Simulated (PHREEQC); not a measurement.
PHREEQC input (ion-association model, phreeqc.dat):

```
SOLUTION 1
  temp 25
  units mol/kgw
  pH 7 charge
  F 0.109
  Na 0.04
  Cl 0.006
END
```

Output (species under 1e-12 mol/kgw left out):

```
Initial solution 1.

-----------------------------Solution composition------------------------------

	Elements           Molality       Moles

	Cl                6.000e-03   6.000e-03
	F                 1.090e-01   1.090e-01
	Na                4.000e-02   4.000e-02

----------------------------Description of solution----------------------------

                                       pH  =   2.726      Charge balance
                                       pe  =   4.000
    Specific Conductance (µS/cm,  25°C)  = 4185
                        Density (g/cm³)  =   0.99930
                               Volume (L)  =   1.00398
                        Activity of water  =   0.997
                 Ionic strength (mol/kgw)  =   4.174e-02
                       Mass of water (kg)  =   1.000e+00
                 Total alkalinity (eq/kg)  =  -7.500e-02
                       Temperature (°C)  =  25.00
                  Electrical balance (eq)  =  -8.685e-11
 Percent error, 100*(Cat-|An|)/(Cat+|An|)  =  -0.00
                               Iterations  =   7
                                  Total H  = 1.110874e+02
                                  Total O  = 5.550622e+01

----------------------------Distribution of species----------------------------

                                               Log       Log       Log    mole V
   Species          Molality    Activity  Molality  Activity     Gamma  cm³/mol

   H+              2.183e-03   1.879e-03    -2.661    -2.726    -0.065      0.00
   OH-             6.524e-12   5.372e-12   -11.185   -11.270    -0.084     -3.90
   H2O             5.551e+01   9.975e-01     1.744    -0.001     0.000     18.07
Cl            6.000e-03
   Cl-             6.000e-03   4.955e-03    -2.222    -2.305    -0.083     18.24
F             1.090e-01
   HF              6.563e-02   6.626e-02    -1.183    -1.179     0.004     12.50
   F-              2.855e-02   2.351e-02    -1.544    -1.629    -0.084     -1.15
   HF2-            7.189e-03   5.977e-03    -2.143    -2.223    -0.080     22.22
   NaF             4.425e-04   4.468e-04    -3.354    -3.350     0.004      7.26
Na            4.000e-02
   Na+             3.956e-02   3.303e-02    -1.403    -1.481    -0.078     -1.24
   NaF             4.425e-04   4.468e-04    -3.354    -3.350     0.004      7.26

------------------------------Saturation indices-------------------------------

  Phase               SI** log IAP   log K(298 K,   1 atm)

  H2(g)           -13.50    -16.60   -3.10  H2
  H2O(g)           -1.50     -0.00    1.50  H2O
  Halite           -5.36     -3.79    1.57  NaCl
  O2(g)           -56.29    -59.18   -2.89  O2

**For a gas, SI = log10(fugacity). Fugacity = pressure * phi / 1 atm.
  For ideal gases, phi = 1.
```

No solid was allowed to form. Rows of some solids may be left out of the saturation table. The pe isn't typed and stays at its default of 4, so the indices of metals, sulfur and redox gases mean little. The printed conductance leaves out ions that have no diffusion coefficient in the database.
